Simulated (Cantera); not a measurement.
## TEOS + O3 + N2 (silicon oxide and oxynitride deposition)

Feed: 1 mol TEOS, 0.18 mol O3, 3.2 mol N2.

These are equilibrium values from Cantera (NASA tables, ideal gas, pure condensed phases), not measurements of a reactor. Candidate condensed phases: C, C6H6, C7H8, C8H18, H2O, Si, SiC, SiO2, Si2N2O, Si3N4; 151 gas species. The feed counts by its element totals alone. N2 is the only nitrogen source here; it is nearly inert below about 1500 K, so the nitride shown seldom forms there in practice. Mutual solubility and eutectic melting of coexisting phases are not modelled. The tables hold silica as quartz up to 1696 K and as liquid above; real silica turns to tridymite and cristobalite and melts near 1996 K. Kinetics and transport are ignored.

Stable condensed phases:

```
T in °C \ P in Pa
              5     17     59    210    710   2400   8400  29000 100000
    975       A      A      A      A      A      B      C      C      C
    925       A      A      A      A      B      C      C      C      C
    875       A      A      A      B      C      C      C      C      C
    825       A      A      B      C      C      C      C      C      C
    775       A      B      C      C      C      C      C      C      C
    725       C      C      C      C      C      C      C      C      C
    675       C      C      C      C      C      C      C      C      C
    625       C      C      C      C      C      C      C      C      C
    575       C      C      C      C      C      C      C      C      C
    525       C      C      C      C      C      C      C      C      C
    475       C      C      C      C      C      C      C      C      C
    425       C      C      C      C      C      C      C      C      C
    375       C      C      C      C      C      C      C      C      C
```

A: C + Si2N2O; B: C + SiO2 + Si2N2O; C: C + SiO2.
